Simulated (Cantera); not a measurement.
A Cantera script and its output.

```python
import numpy as np
import cantera as ct

gas = ct.Solution("gri30.yaml")
gas.TPX = 1575, 53000, {'CH4': 1, 'O2': 1.25, 'N2': 4.7, 'H2O': 0.21}
reactor = ct.IdealGasConstPressureReactor(gas, energy="on", clone=False)
net = ct.ReactorNet([reactor])
net.rtol, net.atol = 1e-08, 1e-16
show = ['CH4', 'O2', 'H2O', 'HO2', 'C2H', 'CH2O', 'H2O2']
times = np.geomspace(8e-06, 0.5, 12)

steps = ct.SolutionArray(gas, extra=["t"])
rows = []
print(f"{'t/s':>10s}{'T/K':>9s}{'P/Pa':>11s}" + "".join(f"{s:>11s}" for s in show))
for t in times:
    while net.time < t:
        t_next = net.step()
        steps.append(gas.state, t=t_next)
    rows.append([np.interp(t, steps.t, y) for y in (steps.T, steps.P, *steps(*show).X.T)])
    print(f"{t:10.3e}{rows[-1][0]:9.1f}{rows[-1][1]:11.4g}" + "".join(f"{x:11.3e}" for x in rows[-1][2:]))
rate = np.gradient(steps.T, steps.t)
print("integrator steps:", len(steps.t))
if steps.T.max() > steps.T[0] + 200:
    print(f"time of steepest temperature rise: {steps.t[rate.argmax()]:.4e} s")
gas.TPX = 1575, 53000, {'CH4': 1, 'O2': 1.25, 'N2': 4.7, 'H2O': 0.21}
gas.equilibrate("HP")
print(f"equilibrium (HP): T = {gas.T:.1f} K  " + "  ".join(f"{s} {gas[s].X[0]:.3e}" for s in show))
```

Output:

```
       t/s      T/K       P/Pa        CH4         O2        H2O        HO2        C2H       CH2O       H2O2
 8.000e-06   1575.0    5.3e+04  1.397e-01  1.746e-01  2.933e-02  9.658e-07  2.177e-23  5.068e-08  2.087e-08
 2.183e-05   1575.0    5.3e+04  1.397e-01  1.746e-01  2.933e-02  2.436e-06  3.621e-21  4.324e-07  8.094e-08
 5.958e-05   1574.9    5.3e+04  1.396e-01  1.746e-01  2.934e-02  5.285e-06  7.263e-19  4.015e-06  2.097e-07
 1.626e-04   1574.8    5.3e+04  1.395e-01  1.745e-01  2.941e-02  7.610e-06  2.273e-16  4.195e-05  3.222e-07
 4.437e-04   1576.8    5.3e+04  1.383e-01  1.739e-01  3.007e-02  1.427e-05  1.525e-13  4.306e-04  6.350e-07
 1.211e-03   2582.2    5.3e+04  3.801e-07  2.018e-03  1.697e-01  6.252e-07  8.138e-08  2.025e-07  4.525e-08
 3.304e-03   2652.8    5.3e+04  1.852e-13  1.026e-03  1.711e-01  4.290e-07  6.900e-18  1.814e-09  3.832e-08
 9.016e-03   2650.6    5.3e+04  1.953e-13  9.748e-04  1.708e-01  4.100e-07  7.073e-18  1.834e-09  3.715e-08
 2.460e-02   2649.6    5.3e+04  1.970e-13  9.632e-04  1.707e-01  4.053e-07  7.075e-18  1.837e-09  3.684e-08
 6.714e-02   2649.6    5.3e+04  1.970e-13  9.631e-04  1.707e-01  4.053e-07  7.075e-18  1.837e-09  3.684e-08
 1.832e-01   2649.6    5.3e+04  1.970e-13  9.631e-04  1.707e-01  4.053e-07  7.075e-18  1.837e-09  3.684e-08
 5.000e-01   2649.6    5.3e+04  1.970e-13  9.631e-04  1.707e-01  4.053e-07  7.075e-18  1.837e-09  3.684e-08
integrator steps: 1849
time of steepest temperature rise: 1.1926e-03 s
equilibrium (HP): T = 2649.6 K  CH4 2.311e-13  O2 9.631e-04  H2O 1.707e-01  HO2 4.053e-07  C2H 7.596e-18  CH2O 1.837e-09  H2O2 3.684e-08
```

Model: GRI-Mech 3.0 (53 species, 325 reactions), integrated in Cantera.
